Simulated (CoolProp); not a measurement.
The fluid at 385.15 K and 0.323 MPa flows at 1.7 m/s in a round tube of 25 mm bore and 15 µm roughness, fully developed (64/Re and Nu = 3.66 if laminar; Colebrook and Gnielinski if turbulent). The same conditions are run with several fluids, on thermodynamics alone (safety and materials aside).

Values from CoolProp's reference Helmholtz-energy equation of state of each fluid (CH2F2 (R32): Tillner-Roth 1997; R143a: Lemmon and Jacobsen 2000; dry air: Lemmon 2000; R125: Lemmon 2005; R1234ze(E): Thol 2016). Blends and air are pseudo-pure fits.

```tsv
fluid	Reynolds number	Darcy friction factor	pressure drop (Pa/m)	heat-transfer coefficient (W/(m² K))	mass flow (kg/h)
CH2F2 (R32)	13200	0.0298	9.17	34.7	16.0
R143a	(withheld)	0.0258	(withheld)	61.3	26.0
dry air	(withheld)	(withheld)	6.25	(withheld)	(withheld)
R125	31700	0.0248	(withheld)	67.2	37.1
R1234ze(E)	(withheld)	0.0248	17.0	69.6	35.7
```

### Question
Fill in the missing entries.

### Answer

- R143a, Reynolds number: 25700
- R143a, pressure drop (Pa/m): 12.9
- dry air, Reynolds number: 5530
- dry air, Darcy friction factor: 0.0370
- dry air, heat-transfer coefficient (W/(m² K)): 23.4
- dry air, mass flow (kg/h): 8.77
- R125, pressure drop (Pa/m): 17.7
- R1234ze(E), Reynolds number: 31600

Transport values come from each fluid's own correlations; those of CH2F2 (R32), R143a, R1234ze(E) are estimates that may be off by 10 % or more.
